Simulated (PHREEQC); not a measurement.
## Acid mine or pickling water: an equilibrium model

A made-up water analysis in mmol/kgw, 25 °C, pH 3.7, pe 11.8:

| constituent | mmol/kgw |
|---|---|
| Na | 0.287 |
| K | 0.576 |
| Ca | 12 |
| Mg | 0.0192 |
| Cl | 7.13 |
| S(6) | 9.55 |
| Si | 0.00992 |
| Fe(3) | 0.743 |

Valence states are taken as typed.

Computed with PHREEQC (ion-association model, phreeqc.dat).

Question: Give the saturation index SI = log(IAP/K) of Gypsum (CaSO4:2H2O), SiO2(a) (SiO2), Fe(OH)3(a) (Fe(OH)3), Chalcedony (SiO2), before anything precipitates. Which could form?

Answer: Gypsum -0.23; SiO2(a) -2.29; Fe(OH)3(a) +0.82; Chalcedony -1.45. Supersaturated: Fe(OH)3(a). (pH 3.70.)
